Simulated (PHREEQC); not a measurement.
PHREEQC input (ion-association model, phreeqc.dat):

```
SOLUTION 1
  temp 25
  units mol/kgw
  pH 7 charge
  Cl 0.19263
  Mg 0.071
  Ca 0.025
  Li 0.00063
END
```

Output (species under 1e-08 mol/kgw left out):

```
Initial solution 1.

-----------------------------Solution composition------------------------------

	Elements           Molality       Moles

	Ca                2.500e-02   2.500e-02
	Cl                1.926e-01   1.926e-01
	Li                6.300e-04   6.300e-04
	Mg                7.100e-02   7.100e-02

----------------------------Description of solution----------------------------

                                       pH  =   6.503      Charge balance
                                       pe  =   4.000
    Specific Conductance (µS/cm,  25°C)  = 17250
                        Density (g/cm³)  =   1.00491
                               Volume (L)  =   1.00463
                        Activity of water  =   0.995
                 Ionic strength (mol/kgw)  =   2.886e-01
                       Mass of water (kg)  =   1.000e+00
                 Total alkalinity (eq/kg)  =   7.646e-18
                       Temperature (°C)  =  25.00
                  Electrical balance (eq)  =  -1.465e-12
 Percent error, 100*(Cat-|An|)/(Cat+|An|)  =  -0.00
                               Iterations  =   4
                                  Total H  = 1.110124e+02
                                  Total O  = 5.550622e+01

----------------------------Distribution of species----------------------------

                                               Log       Log       Log    mole V
   Species          Molality    Activity  Molality  Activity     Gamma  cm³/mol

   H+              4.005e-07   3.139e-07    -6.397    -6.503    -0.106      0.00
   OH-             4.739e-08   3.209e-08    -7.324    -7.494    -0.169     -3.32
   H2O             5.551e+01   9.951e-01     1.744    -0.002     0.000     18.07
Ca            2.500e-02
   Ca+2            2.500e-02   7.300e-03    -1.602    -2.137    -0.535    -17.07
Cl            1.926e-01
   Cl-             1.926e-01   1.326e-01    -0.715    -0.877    -0.162     18.54
Li            6.300e-04
   Li+             6.300e-04   4.637e-04    -3.201    -3.334    -0.133     -0.95
Mg            7.100e-02
   Mg+2            7.100e-02   2.253e-02    -1.149    -1.647    -0.498    -20.79
   MgOH+           3.479e-07   2.593e-07    -6.459    -6.586    -0.128     (0)

------------------------------Saturation indices-------------------------------

  Phase               SI** log IAP   log K(298 K,   1 atm)

  H2(g)           -21.06    -24.16   -3.10  H2
  H2O(g)           -1.50     -0.00    1.50  H2O
  O2(g)           -41.18    -44.07   -2.89  O2

**For a gas, SI = log10(fugacity). Fugacity = pressure * phi / 1 atm.
  For ideal gases, phi = 1.
```

Precipitation was switched off in this run. Rows of some solids may be left out of the saturation table. The pe isn't typed and stays at its default of 4, so the indices of metals, sulfur and redox gases mean little.
